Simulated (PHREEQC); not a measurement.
Part of a PHREEQC output (ion-association model, phreeqc.dat) (species under 1e-09 mol/kgw left out):

```
Initial solution 1.

-----------------------------Solution composition------------------------------

	Elements           Molality       Moles

	Cl                1.000e-03   1.000e-03
	K                 1.200e-03   1.200e-03
	Na                2.010e-01   2.010e-01
	P                 1.200e-03   1.200e-03
	S(6)              1.000e-01   1.000e-01

----------------------------Description of solution----------------------------

                                       pH  =   5.357      Charge balance
                                       pe  =   4.000
    Specific Conductance (µS/cm,  95°C)  = 41894
                        Density (g/cm³)  =   0.97406
                               Volume (L)  =   1.04145
                        Activity of water  =   0.995
                 Ionic strength (mol/kgw)  =   2.575e-01
                       Mass of water (kg)  =   1.000e+00
                 Total alkalinity (eq/kg)  =  -1.922e-17
                       Temperature (°C)  =  95.00
                  Electrical balance (eq)  =   8.327e-17
 Percent error, 100*(Cat-|An|)/(Cat+|An|)  =   0.00
                               Iterations  =   8
                                  Total H  = 1.110148e+02
                                  Total O  = 5.591102e+01

----------------------------Distribution of species----------------------------

                                               Log       Log       Log    mole V
   Species          Molality    Activity  Molality  Activity     Gamma  cm³/mol

   H+              5.757e-06   4.392e-06    -5.240    -5.357    -0.118      0.00
   OH-             1.671e-07   1.086e-07    -6.777    -6.964    -0.187     -4.35
   H2O             5.551e+01   9.952e-01     1.744    -0.002     0.000     18.73
Cl            1.000e-03
   Cl-             1.000e-03   6.603e-04    -3.000    -3.180    -0.180     17.37
K             1.200e-03
   K+              9.201e-04   6.032e-04    -3.036    -3.220    -0.183     10.61
   KSO4-           2.799e-04   1.957e-04    -3.553    -3.708    -0.155     34.28
   KHPO4-          2.573e-08   1.799e-08    -7.590    -7.745    -0.155     36.09
Na            2.010e-01
   Na+             1.789e-01   1.252e-01    -0.747    -0.902    -0.155      0.85
   NaSO4-          2.208e-02   1.544e-02    -1.656    -1.811    -0.155     12.23
   NaHPO4-         5.340e-06   3.734e-06    -5.272    -5.428    -0.155     68.17
P             1.200e-03
   H2PO4-          1.126e-03   7.875e-04    -2.948    -3.104    -0.155     32.00
   HPO4-2          6.748e-05   1.530e-05    -4.171    -4.815    -0.645      4.37
   NaHPO4-         5.340e-06   3.734e-06    -5.272    -5.428    -0.155     68.17
   H3PO4           9.433e-07   1.001e-06    -6.025    -6.000     0.026     49.30
   KHPO4-          2.573e-08   1.799e-08    -7.590    -7.745    -0.155     36.09
S(6)          1.000e-01
   SO4-2           7.758e-02   1.717e-02    -1.110    -1.765    -0.655     17.03
   NaSO4-          2.208e-02   1.544e-02    -1.656    -1.811    -0.155     12.23
   KSO4-           2.799e-04   1.957e-04    -3.553    -3.708    -0.155     34.28
   HSO4-           6.631e-05   4.655e-05    -4.178    -4.332    -0.154     41.76

------------------------------Saturation indices-------------------------------

  Phase               SI** log IAP   log K(368 K,   1 atm)

  H2(g)           -19.00    -22.11   -3.11  H2
  H2O(g)           -0.09     -0.00    0.08  H2O
  Halite           -5.70     -4.08    1.62  NaCl
  O2(g)           -26.75    -29.87   -3.11  O2
  Sylvite          -7.58     -6.40    1.18  KCl

**For a gas, SI = log10(fugacity). Fugacity = pressure * phi / 1 atm.
  For ideal gases, phi = 1.
```

**Question.** What share of the S does its main species hold, and what mean charge does dissolved S carry?

**Answer.** SO4-2 holds 78 % of the S; over all its species the charge per S is -1.78.

This is a speciation only: nothing precipitates in the calculation. At this temperature some constants are extrapolated from 25 °C, and those without enthalpy data are left unchanged. Rows of some solids may be left out of the saturation table. The pe isn't typed and stays at its default of 4, so the indices of metals, sulfur and redox gases mean little. Solids whose constants lack an enthalpy keep their 25 °C log K in the table.
